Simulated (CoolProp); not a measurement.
The fluid at 298.15 K and 0.114 MPa expands adiabatically to 0.0125 MPa with isentropic efficiency 0.8. The same conditions are run with several fluids, on thermodynamics alone (safety and materials aside).

Values from CoolProp's reference Helmholtz-energy equation of state of each fluid (c-C4F8 (RC318): Platzer 1990; 1-butene: Lemmon 2005; R143a: Lemmon and Jacobsen 2000; CHF3 (R23): Penoncello 2003; CH3F (R41): Lemmon 2006). The equations of Platzer and Polt are older, rougher fits.

Question: Rank c-C4F8 (RC318), 1-butene, R143a, CHF3 (R23), CH3F (R41) by work (kJ/kg), highest first.

Answer: CH3F (R41) (99.8), 1-butene (68.4), CHF3 (R23) (51.6), R143a (45.6), c-C4F8 (RC318) (20.3)

```
fluid           final temperature (K)  final density (kg/m³)
--------------  ---------------------  ---------------------
c-C4F8 (RC318)                  269.8                   1.12
1-butene                        247.2                  0.344
R143a                           244.0                  0.520
CHF3 (R23)                      220.3                  0.479
CH3F (R41)                      200.8                  0.256
```
